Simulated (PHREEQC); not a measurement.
Consider water at 25 °C with 1.8 mmol/kgw CdCl2 and 0.17 mmol/kgw LiI. Closed to the air; pH follows from the charge balance.

Model: ion-association model, wateq4f.dat, run in PHREEQC.

Problem. Give the saturation index SI = log(IAP/K) of CdOHCl (CdOHCl), Cd(OH)2 (Cd(OH)2), before anything precipitates. Which could form?

Solution. CdOHCl -2.68; Cd(OH)2 -3.96. All of them are undersaturated. (pH 6.33.)

A positive SI says that a solid can form, not how fast.
